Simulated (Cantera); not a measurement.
Cantera with NASA thermochemical tables; ideal gases at 1 bar, condensed phases pure. Values are per mole of reaction as written; species without (g) are pure solids or liquids, kept so even where they would boil at 1 bar.

5 Al(g) + NO2(g) ⇌ AlN + 2 Al2O(g), with ΔH° = -2291.1 kJ and ΔS° = -538.2 J/K at 300 K.

Task: How far is the shortcut ΔG° ≈ ΔH°(300 K) − T·ΔS°(300 K) from the full temperature-dependent value at 623, 673, 723, 773, 823, 873, 923 K?

Result: 
```csv
T (K),shortcut (kJ),full (kJ),difference (kJ),difference in log10 K
623,-1955.8,-1955.7,-0.1,0.01
673,-1928.9,-1928.8,0.0,0.00
723,-1901.9,-1902.0,0.1,-0.01
773,-1875.0,-1875.3,0.3,-0.02
823,-1848.1,-1848.6,0.5,-0.03
873,-1821.2,-1821.9,0.7,-0.04
923,-1794.3,-1795.3,1.0,-0.06
```
The shortcut ignores the heat-capacity change of the reaction.
